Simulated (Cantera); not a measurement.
Charge: 1 mol Ti(NMe2)4, 3.9 mol H2, equilibrated at 100 Torr.

Equilibrium computed with Cantera from the NASA thermochemical tables; the gas is ideal and each condensed phase is pure. Candidate condensed phases: C, C6H6, C7H8, C8H18, Ti, TiC, TiN; 93 gas species. The feed counts by its element totals alone. TiN: taken at fixed stoichiometry. Rates play no part.

Task: At 1350 K, list the 4 most abundant gas species with their mole fractions, and the condensed phases.

Result: H2 0.913, N2 0.0862, CH4 0.000641, HCN 9.14e-5. Condensed: C(graphite) + TiN(s).
